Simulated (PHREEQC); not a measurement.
Part of a PHREEQC output (ion-association model, wateq4f.dat) (species under 1e-09 mol/kgw left out):

```
Initial solution 1.

-----------------------------Solution composition------------------------------

	Elements           Molality       Moles

	B                 2.400e-02   2.400e-02
	Cl                1.200e-03   1.200e-03
	F                 9.800e-02   9.800e-02
	Na                2.620e-02   2.620e-02

----------------------------Description of solution----------------------------

                                       pH  =   3.062      Charge balance
                                       pe  =   4.000
                        Activity of water  =   0.999
                 Ionic strength (mol/kgw)  =   2.716e-02
                       Mass of water (kg)  =   1.000e+00
                 Total alkalinity (eq/kg)  =  -7.300e-02
                       Temperature (°C)  =  71.00
                  Electrical balance (eq)  =   8.440e-12
 Percent error, 100*(Cat-|An|)/(Cat+|An|)  =   0.00
                               Iterations  =   8
                                  Total H  = 1.110338e+02
                                  Total O  = 5.551641e+01

----------------------------Distribution of species----------------------------

                                               Log       Log       Log    mole V
   Species          Molality    Activity  Molality  Activity     Gamma  cm³/mol

   H+              9.981e-04   8.664e-04    -3.001    -3.062    -0.061      0.00
   H2O             5.551e+01   9.989e-01     1.744    -0.000     0.000     18.44
B             2.400e-02
   BF4-            1.898e-02   1.576e-02    -1.722    -1.803    -0.081     (0)
   H3BO3           1.959e-03   1.971e-03    -2.708    -2.705     0.003     (0)
   BF3OH-          1.802e-03   1.495e-03    -2.744    -2.825    -0.081     (0)
   BF2(OH)2-       1.250e-03   1.037e-03    -2.903    -2.984    -0.081     (0)
   BF(OH)3-        4.511e-06   3.743e-06    -5.346    -5.427    -0.081     (0)
   H2BO3-          3.265e-09   2.710e-09    -8.486    -8.567    -0.081     (0)
Cl            1.200e-03
   Cl-             1.200e-03   1.006e-03    -2.921    -2.998    -0.077     (0)
F             9.800e-02
   BF4-            1.898e-02   1.576e-02    -1.722    -1.803    -0.081     (0)
   HF              9.944e-03   1.001e-02    -2.002    -2.000     0.003     (0)
   F-              3.753e-03   3.142e-03    -2.426    -2.503    -0.077     (0)
   BF3OH-          1.802e-03   1.495e-03    -2.744    -2.825    -0.081     (0)
   BF2(OH)2-       1.250e-03   1.037e-03    -2.903    -2.984    -0.081     (0)
   HF2-            1.641e-04   1.374e-04    -3.785    -3.862    -0.077     (0)
   H2F2            4.317e-05   4.344e-05    -4.365    -4.362     0.003     (0)
   NaF             3.970e-05   3.995e-05    -4.401    -4.399     0.003     (0)
   BF(OH)3-        4.511e-06   3.743e-06    -5.346    -5.427    -0.081     (0)
Na            2.620e-02
   Na+             2.616e-02   2.209e-02    -1.582    -1.656    -0.073     (0)
   NaF             3.970e-05   3.995e-05    -4.401    -4.399     0.003     (0)

------------------------------Saturation indices-------------------------------

  Phase               SI** log IAP   log K(344 K,   1 atm)

  H2(g)           -14.12    -17.45   -3.32  H2
  H2O(g)           -0.48     -0.00    0.48  H2O
  Halite           -6.33     -4.65    1.67  NaCl
  O2(g)           -41.53    -44.63   -3.09  O2

**For a gas, SI = log10(fugacity). Fugacity = pressure * phi / 1 atm.
  For ideal gases, phi = 1.
```

### Question
What share of the B does its main species hold, and what mean charge does dissolved B carry?

### Answer
BF4- holds 79 % of the B; over all its species the charge per B is -0.92.

This is a speciation only: nothing precipitates in the calculation. Away from 25 °C the constants follow the database's enthalpies or fits; those with neither stay at their 25 °C values. Real BF4- forms and hydrolyses slowly; the run takes it at equilibrium. Rows of some solids may be left out of the saturation table. The pe isn't typed and stays at its default of 4, so the indices of metals, sulfur and redox gases mean little. Solids whose constants lack an enthalpy keep their 25 °C log K in the table.
